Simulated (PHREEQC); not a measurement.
## Alkaline etch or developer: speciation

Solution (25 °C): 0.34 mol TMAH and 0.00016 mol NaAlO2 per kg of water. Closed to the air; pH follows from the charge balance.

The numbers come from PHREEQC with the ion-association model, phreeqc.dat.

Problem. Give the saturation index SI = log(IAP/K) of Gibbsite (Al(OH)3), Al(OH)3(a) (Al(OH)3), before anything precipitates. Which could form?

Solution. Gibbsite -2.75; Al(OH)3(a) -5.44. All of them are undersaturated. (pH 13.35.)

(CH3)4N+ isn't in the database: it is added as a free cation with an ion size of 4 Å.
